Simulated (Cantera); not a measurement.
Source: NASA polynomial tables (part measured, part estimated), evaluated in Cantera. Values are per mole of reaction as written; species without (g) are pure solids or liquids, kept so even where they would boil at 1 bar.

5 N(g) + Cr2O3 ⇌ 2 CrN + 3 NO(g)

```csv
T (K),ΔH° (kJ),ΔS° (J/K),ΔG° (kJ),log10 K
750,[?],[?],[?],[?]
850,-1205.2,-170.7,-1060.1,65.15
950,-1207.6,-173.4,-1042.9,57.34
1050,-1209.9,-175.7,-1025.5,51.01
1150,[?],[?],[?],[?]
1250,[?],[?],[?],[?]
1350,[?],[?],[?],[?]
```

Problem. What belongs in the gaps?

Solution. 
- 750, ΔH° (kJ): -1202.5
- 750, ΔS° (J/K): -167.3
- 750, ΔG° (kJ): -1077.0
- 750, log10 K: 75.01
- 1150, ΔH° (kJ): -1212.1
- 1150, ΔS° (J/K): -177.6
- 1150, ΔG° (kJ): -1007.8
- 1150, log10 K: 45.77
- 1250, ΔH° (kJ): -1214.1
- 1250, ΔS° (J/K): -179.3
- 1250, ΔG° (kJ): -989.9
- 1250, log10 K: 41.37
- 1350, ΔH° (kJ): -1216.0
- 1350, ΔS° (J/K): -180.8
- 1350, ΔG° (kJ): -971.9
- 1350, log10 K: 37.61
